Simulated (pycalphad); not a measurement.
**Phase fields of Cr-Cu as a text map**

Source of the numbers: pycalphad with the COST 507 light-alloy database (1999); pressure 1 atm. The data set is of 1999 and partly superseded. Diffusion is slow at the low end, where real alloys seldom reach equilibrium.

Columns run from 0.2 at.% Cu, then 2 to 98 at.% in steps of 2, to 99.8 at.%; rows are temperatures in K.

```
 2210 aaaaaaaaaaaaaaaaaaaaaaaaaaaaaaaaaaaaaaaaaaaaaaaaaaa
 2147 baaaaaaaaaaaaaaaaaaaaaaaaaaaaaaaaaaaaaaaaaaaaaaaaaa
 2083 bbbbaaaaaaaaaaaaaaaaaaaaaaaaaaaaaaaaaaaaaaaaaaaaaaa
 2020 bbbbbbbaaaaaaaaaaaaaaaaaaaaaaaaaaaaaaaaaaaaaaaaaaaa
 1957 bbbbbbbbbbbbaaaaaaaaaaaaaaaaaaaaaaaaaaaaaaaaaaaaaaa
 1893 bbbbbbbbbbbbbbbbbbbbaaaaaaaaaaaaaaaaaaaaaaaaaaaaaaa
 1830 bbbbbbbbbbbbbbbbbbbbbbbbbbbbaaaaaaaaaaaaaaaaaaaaaaa
 1767 bbbbbbbbbbbbbbbbbbbbbbbbbbbbbbbbbbbbbbbaaaaaaaaaaaa
 1703 bbbbbbbbbbbbbbbbbbbbbbbbbbbbbbbbbbbbbbbbbbbbaaaaaaa
 1640 bbbbbbbbbbbbbbbbbbbbbbbbbbbbbbbbbbbbbbbbbbbbbbaaaaa
 1577 bbbbbbbbbbbbbbbbbbbbbbbbbbbbbbbbbbbbbbbbbbbbbbbbaaa
 1513 bbbbbbbbbbbbbbbbbbbbbbbbbbbbbbbbbbbbbbbbbbbbbbbbaaa
 1450 bbbbbbbbbbbbbbbbbbbbbbbbbbbbbbbbbbbbbbbbbbbbbbbbbaa
 1387 bbbbbbbbbbbbbbbbbbbbbbbbbbbbbbbbbbbbbbbbbbbbbbbbbaa
 1323 ccccccccccccccccccccccccccccccccccccccccccccccccccd
 1260 ccccccccccccccccccccccccccccccccccccccccccccccccccd
 1197 ccccccccccccccccccccccccccccccccccccccccccccccccccd
 1133 ccccccccccccccccccccccccccccccccccccccccccccccccccc
 1070 ccccccccccccccccccccccccccccccccccccccccccccccccccc
 1007 ccccccccccccccccccccccccccccccccccccccccccccccccccc
  943 ccccccccccccccccccccccccccccccccccccccccccccccccccc
  880 ccccccccccccccccccccccccccccccccccccccccccccccccccc
  817 ccccccccccccccccccccccccccccccccccccccccccccccccccc
  753 ccccccccccccccccccccccccccccccccccccccccccccccccccc
  690 ccccccccccccccccccccccccccccccccccccccccccccccccccc
  627 ccccccccccccccccccccccccccccccccccccccccccccccccccc
  563 ccccccccccccccccccccccccccccccccccccccccccccccccccc
  500 ccccccccccccccccccccccccccccccccccccccccccccccccccc
```

Key: a = liquid; b = bcc + liquid; c = bcc + fcc; d = fcc.
